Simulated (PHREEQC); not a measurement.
Solution (25 °C): 0.02 mol/kgw HF, 0.21 mol/kgw (CH3)4NF, 0.012 mol/kgw (NH4)2SiF6 and 0.24 mol/kgw H3PO4. Closed to the air; pH follows from the charge balance.

Equilibrium calculation in PHREEQC: ion-association model, phreeqc.dat.

Precipitation was switched off in this run.

Question: Estimate the pH, activity of water, ionic strength.

Answer: pH 2.33; activity of water 0.988; ionic strength 0.252 mol/kgw.

Question: In which forms is F present?

Answer: HF 52 %, SiF6-2 24 %, HF2- 13 %, F- 11 % of the F.

(CH3)4N+ isn't in the database: it is added as a free cation with an ion size of 4 Å. SiF6-2 is the database's only silicon fluoride.
